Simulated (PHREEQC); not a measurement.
Predominance of As at 25 °C: total As 2e-05 mol/kgw, in an inert sodium salt; pH is set by adding NaOH or an inert acid, and the ionic strength runs from 0.10 to 0.24 mol/kgw over the map. No CO2 enters from the air. The second axis is pe, inside the stability field of water, with full redox equilibrium. Only these solids could form: Arsenolite, As_native.  Each point names the form that holds most of the As.

Equilibrium calculation in PHREEQC: ion-association model, wateq4f.dat.

### Question
Which form predominates at each of these points? (1) pH 1, pe 15.5 (Eh 0.92 V); (2) pH 5, pe 9.5 (Eh 0.56 V); (3) pH 5, pe 0.5 (Eh 0.03 V); (4) pH 9, pe 5 (Eh 0.30 V); (5) pH 13, pe -7 (Eh -0.41 V); (6) pH 4, pe 6.5 (Eh 0.38 V).

### Answer
(1) H3AsO4 (aq); (2) H2AsO4-; (3) H3AsO3 (aq); (4) HAsO4-2; (5) AsO4-3; (6) H2AsO4-.

Phases and species missing from the database can't appear, and slow reactions may keep a real system off this map.
